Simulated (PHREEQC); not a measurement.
Solution (25 °C): 1.5 mol MgCl2 and 0.014 mol NaHCO3 per kg of water. Closed to the air; pH follows from the charge balance.

Equilibrium calculation in PHREEQC: Pitzer model, pitzer.dat.

Q: Give the saturation index SI = log(IAP/K) of Halite (NaCl), Magnesite (MgCO3), before anything precipitates. Which could form?

A: Halite -3.06; Magnesite +1.81. Supersaturated: Magnesite. (pH 6.52.)

In brines, pH and single-ion activities rest on the MacInnes convention.

A positive SI says that a solid can form, not how fast.
